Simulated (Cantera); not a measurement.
## Ignition delay

Mixture: C2H4 : O2 : N2 = 1 : 2.14 : 9.64 (molar parts), equivalence ratio 1.4, at 760 Torr, adiabatic and at constant volume. Ignition delay is the time to a rise of 400 K.

Cantera simulation using GRI-Mech 3.0 (53 species, 325 reactions); the numbers are that mechanism's predictions, not measurements. GRI-Mech 3.0 was tuned for natural gas; its chemistry of ethylene as a main component is partial and can be far from experiment. Where the delays flatten at high temperature, the 400 K rule measures the pace of heat release, not the induction time.

| T0 (K) | delay (ms) |
|---|---|
| 1150 | 1.98 |
| 1250 | 0.195 |
| 1350 | 0.0694 |
| 1450 | 0.0380 |
| 1550 | 0.0245 |
| 1650 | 0.0173 |
| 1750 | 0.0128 |
| 1850 | 0.00990 |
| 1950 | 0.00783 |
| 2050 | 0.00631 |

```
Quantity                                               Result
--------------------------------------------------  ---------
apparent activation energy between 1850 and 2050 K  71 kJ/mol
```
